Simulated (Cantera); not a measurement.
Feed: 1 mol Si, 1.7 mol NH3, 20 mol CO, at 1450 K and 2.10 Torr.

Equilibrium computed with Cantera from the NASA thermochemical tables; the gas is ideal and each condensed phase is pure. Candidate condensed phases: C, C6H6, C7H8, C8H18, H2O, Si, SiC, SiO2, Si2N2O, Si3N4; 151 gas species. Mutual solubility and eutectic melting of coexisting phases are not modelled. The numbers say what is thermodynamically allowed, not how fast it happens.

Base state: CO 0.861, H2 0.112, N2 0.0244, SiO 0.00265, H 5.97e-5, HCN 2.74e-5 (mole fractions); condensed: SiC(s) + Si2N2O(s).

Task: What changes in the equilibrium state with this change: Si replaced by Cu?

Result: 
```json
[
 {"species": "CO", "before": "0.861", "after": "0.854"},
 {"species": "H2", "before": "0.112", "after": "0.109"},
 {"species": "N2", "before": "0.0244", "after": "0.0363"},
 {"species": "SiO", "before": "0.00265", "after": "0"},
 {"species": "Cu", "before": "0", "after": "0.00123"},
 {"species": "HCN", "before": "2.74e-5", "after": "1.12e-5"},
 {"species": "H", "before": "5.97e-5", "after": "5.90e-5"},
 {"species": "SiC(s), mol", "before": "0.353", "after": "0"},
 {"species": "Si2N2O(s), mol", "before": "0.293", "after": "0"},
 {"species": "Cu(l), mol", "before": "0", "after": "0.971"}
]
```
Further candidate phases: Cu, CuO, Cu(OH)2, Cu2O.

Task: What changes in the equilibrium state with this change: temperature from 1450 K to 873 K?

Result: 
| species | before | after |
|---|---|---|
| CO | 0.861 | 0.816 |
| H2 | 0.112 | 0.121 |
| N2 | 0.0244 | 0.0406 |
| CO2 | 3.04e-6 | 0.0212 |
| SiO | 0.00265 | <1e-9 |
| H | 5.97e-5 | <1e-9 |
| H2O | 9.38e-7 | 0.00117 |
| HCN | 2.74e-5 | 3.52e-8 |
| CH4 | 8.27e-8 | 1.83e-5 |
| SiC(s), mol | 0.353 | 0 |
| Si2N2O(s), mol | 0.293 | 0 |
| C(graphite), mol | 0 | 2.47 |
| SiO2(β-quartz), mol | 0 | 1.00 |
